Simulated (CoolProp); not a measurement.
A single-stage vapour-compression cycle with the fluid: evaporating at 232.15 K (dew point), condensing at 300.15 K (bubble point), superheat 2 K, subcooling 2 K, compressor efficiency 0.65, no pressure losses. The same conditions are run with several fluids, on thermodynamics alone (safety and materials aside).

Model: reference Helmholtz-energy equation of state of each fluid (trans-2-butene: Lemmon 2005; 1-butene: Lemmon 2005; R1234yf: Lemmon 2022; nitrous oxide: Lemmon 2006; fluoroethane (R161): Wu 2012; R142b: Lemmon 2006), in CoolProp.

| fluid | cooling COP | pressure ratio | discharge temperature (K) | refrigerating effect (kJ/kg) | volumetric capacity (kJ/m³) |
|---|---|---|---|---|---|
| trans-2-butene | 1.74 | 17.0 | 349.6 | 299 | 127 |
| 1-butene | 1.72 | 15.3 | 348.7 | 283 | 171 |
| R1234yf | 1.52 | 12.2 | 324.5 | 104 | 371 |
| nitrous oxide | 1.25 | 6.52 | 405.5 | 171 | 3970 |
| fluoroethane (R161) | 1.68 | 11.3 | 380.1 | 292 | 640 |
| R142b | 1.72 | 15.9 | 352.9 | 160 | 189 |
